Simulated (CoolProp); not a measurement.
A simple Rankine cycle with diethyl ether: condensing at 297.15 K, boiler at 1.65 MPa, turbine inlet 458.9 K, turbine efficiency 0.65, pump efficiency 0.8, no recuperator. Each further row changes one setting.

The numbers come from the reference Helmholtz-energy equation of state, Thol 2014 in CoolProp.

```
case                             thermal efficiency (%)  net work (kJ/kg)  heat in (kJ/kg)  turbine exit temperature (K)  volume ratio over the turbine
-------------------------------  ----------------------  ----------------  ---------------  ----------------------------  -----------------------------
as stated                                          13.5               ___              638                         398.6                           25.5
turbine inlet 478.9 K                              13.4              92.0              ___                         419.9                           24.7
condensing temperature 289.15 K                    14.4               ___              657                         394.0                           34.7
boiler pressure 1.15 MPa                           12.3              80.2              652                           ___                           16.8
turbine efficiency 0.55                            11.4              72.6              638                         405.6                           25.9
```

Problem. Some entries are withheld; supply them.

Solution. 
- as stated, net work (kJ/kg): 86.3
- turbine inlet 478.9 K, heat in (kJ/kg): 686
- condensing temperature 289.15 K, net work (kJ/kg): 94.8
- boiler pressure 1.15 MPa, turbine exit temperature (K): 408.5
